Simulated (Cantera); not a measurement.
Premixed flame

A freely propagating, adiabatic, planar premixed flame of 6.18 % C2H6, 19.7 % O2, 74.2 % N2, equivalence ratio 1.1, unburnt at 548 K and 101000 Pa; multicomponent transport, grid criteria slope 0.08 and curve 0.16, no radiation.

Detailed kinetics in Cantera: GRI-Mech 3.0 (53 species, 325 reactions). Burning velocities carry a grid error of a few per cent, more on coarse grids.

```
z (mm)   T (K)  u (m/s)   x C2H6     x O2    x C2H     x H2O    x NO2    x C2H4
-------  -----  -------  -------  -------  -------  --------  -------  --------
-0.896     548     1.19   0.0617    0.196    <1e-8   2.72e-5    <1e-8   2.09e-7
-0.597     550     1.20   0.0616    0.196    <1e-8  0.000391    <1e-8   6.38e-6
-0.448     557     1.22   0.0613    0.194    <1e-8   0.00143  1.95e-8   3.31e-5
-0.299     607     1.34   0.0600    0.189    <1e-8   0.00769  1.45e-7  0.000329
-0.149     983     2.22   0.0446    0.154    <1e-8    0.0445  4.14e-7   0.00374
-0.0747   1406     3.26   0.0198    0.111  5.00e-8    0.0827  1.28e-7   0.00655
0         1807     4.28  0.00139   0.0614  2.79e-6     0.120  1.42e-8   0.00308
0.0747    1980     4.70  5.66e-6   0.0320  2.73e-6     0.138    <1e-8  0.000180
0.149     2026     4.79    <1e-8   0.0207  2.24e-7     0.143    <1e-8   3.32e-6
0.299     2068     4.86    <1e-8   0.0147    <1e-8     0.143    <1e-8     <1e-8
0.597     2120     4.96    <1e-8   0.0121    <1e-8     0.144    <1e-8     <1e-8
1.19      2185     5.09    <1e-8  0.00996    <1e-8     0.148    <1e-8     <1e-8
2.39      2256     5.23    <1e-8  0.00750    <1e-8     0.153    <1e-8     <1e-8
```
x: mole fraction of selected species; z is measured from the peak of heat release.

* **laminar burning velocity**: 119 cm/s
* **thermal thickness**: 0.299 mm
* **peak x(C2H)**: 4.37e-6
* **peak x(C2H4)**: 0.00660
* **grid points**: 146
